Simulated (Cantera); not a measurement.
Cantera with NASA thermochemical tables; ideal gases at 1 bar, condensed phases pure. Values are per mole of reaction as written; species without (g) are pure solids or liquids, kept so even where they would boil at 1 bar.

Problem. Between 423 and 823 K, where is each reaction favourable under standard conditions?
- 3 C + O₃(g) + 3 S → 3 COS(g)
- 2 O(g) + CS₂(g) + C → 2 COS(g)
- O₃(g) + 3 CS₂(g) → 6 S + 3 CO(g)

Solution. 
- 3 C + O₃(g) + 3 S → 3 COS(g): ΔG° is -701 kJ at 423 K and -820 kJ at 823 K; it stays negative (K > 1). ΔH° is -587 kJ and ΔS° 283 J/K at 823 K.
- 2 O(g) + CS₂(g) + C → 2 COS(g): ΔG° is -848 kJ at 423 K and -804 kJ at 823 K; it stays negative (K > 1). ΔH° is -898 kJ and ΔS° -115 J/K at 823 K.
- O₃(g) + 3 CS₂(g) → 6 S + 3 CO(g): ΔG° is -756 kJ at 423 K and -726 kJ at 823 K; it stays negative (K > 1). ΔH° is -769 kJ and ΔS° -51 J/K at 823 K.
